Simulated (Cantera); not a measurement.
An isothermal, constant-pressure homogeneous reactor starts with 2.78 % C2H6, 1.25 % O2, 96.0 % N2, equivalence ratio 7.8, at 1250 K and 4.93 atm.

Computed with Cantera and GRI-Mech 3.0 (53 species, 325 reactions). GRI-Mech 3.0 stops at C3 and has no aromatics, soot or wall deposition, so with more carbon than oxygen in the feed, carbon stays in small species such as C2H2 where larger ones or solid carbon would form.

x: mole fraction; the columns are a selection and need not sum to one.

```csv
t (s),x C2H6,x O2,x HCO,x OH,x CO,x NO,x CH4
6.00e-5,0.0278,0.0125,4.67e-11,1.49e-8,1.10e-8,<1e-12,9.32e-6
0.000360,0.0262,0.0121,?,2.16e-7,1.43e-5,<1e-12,5.77e-5
0.00216,0.00350,0.00252,?,2.56e-7,0.00785,2.82e-10,0.00283
0.0129,0.000374,7.46e-5,?,2.77e-9,0.0124,1.82e-10,0.00572
0.0775,0.000137,1.29e-6,8.02e-11,7.60e-10,0.0129,1.61e-10,0.00643
0.464,9.65e-5,3.07e-12,5.80e-11,5.81e-10,0.0129,1.47e-10,0.00711
2.78,7.56e-5,<1e-12,4.17e-11,4.46e-10,0.0127,1.47e-11,0.00940
16.7,4.61e-5,<1e-12,2.04e-11,2.60e-10,0.0122,<1e-12,0.0146
100,2.76e-5,<1e-12,9.92e-12,1.48e-10,0.0114,<1e-12,0.0199
```

Question: Some entries are withheld; supply them.

Answer: 
- 0.000360, x HCO: 1.08e-8
- 0.00216, x HCO: 2.57e-7
- 0.0129, x HCO: 1.42e-9
